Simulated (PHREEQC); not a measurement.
PHREEQC input (ion-association model, phreeqc.dat):

```
SOLUTION 1
  temp 25
  units mol/kgw
  pH 7 charge
  S(6) 0.0036
  Fe(2) 0.0036
END
```

Output (species under 1e-08 mol/kgw left out):

```
Initial solution 1.

-----------------------------Solution composition------------------------------

	Elements           Molality       Moles

	Fe(2)             3.600e-03   3.600e-03
	S(6)              3.600e-03   3.600e-03

----------------------------Description of solution----------------------------

                                       pH  =   6.139      Charge balance
                                       pe  =   4.000
    Specific Conductance (µS/cm,  25°C)  = 679
                        Density (g/cm³)  =   0.99760
                               Volume (L)  =   1.00296
                        Activity of water  =   1.000
                 Ionic strength (mol/kgw)  =   1.178e-02
                       Mass of water (kg)  =   1.000e+00
                 Total alkalinity (eq/kg)  =   1.901e-14
                       Temperature (°C)  =  25.00
                  Electrical balance (eq)  =   1.227e-12
 Percent error, 100*(Cat-|An|)/(Cat+|An|)  =   0.00
                               Iterations  =   4
                                  Total H  = 1.110124e+02
                                  Total O  = 5.552062e+01

----------------------------Distribution of species----------------------------

                                               Log       Log       Log    mole V
   Species          Molality    Activity  Molality  Activity     Gamma  cm³/mol

   H+              7.999e-07   7.263e-07    -6.097    -6.139    -0.042      0.00
   OH-             1.561e-08   1.393e-08    -7.807    -7.856    -0.049     -4.02
   H2O             5.551e+01   9.999e-01     1.744    -0.000     0.000     18.07
Fe(2)         3.600e-03
   Fe+2            2.944e-03   1.935e-03    -2.531    -2.713    -0.182    -21.91
   FeSO4           6.548e-04   6.566e-04    -3.184    -3.183     0.001     18.97
   FeOH+           9.384e-07   8.422e-07    -6.028    -6.075    -0.047     (0)
S(6)          3.600e-03
   SO4-2           2.945e-03   1.909e-03    -2.531    -2.719    -0.188     14.80
   FeSO4           6.548e-04   6.566e-04    -3.184    -3.183     0.001     18.97
   HSO4-           1.506e-07   1.348e-07    -6.822    -6.870    -0.048     40.35

------------------------------Saturation indices-------------------------------

  Phase               SI** log IAP   log K(298 K,   1 atm)

  H2(g)           -20.33    -23.43   -3.10  H2
  H2O(g)           -1.50     -0.00    1.50  H2O
  Melanterite      -3.22     -5.43   -2.21  FeSO4:7H2O
  O2(g)           -42.63    -45.52   -2.89  O2

**For a gas, SI = log10(fugacity). Fugacity = pressure * phi / 1 atm.
  For ideal gases, phi = 1.
```

No solid was allowed to form. Complexes and solids missing from the database can't appear. Rows of some solids may be left out of the saturation table. The pe isn't typed and stays at its default of 4, so the indices of metals, sulfur and redox gases mean little.
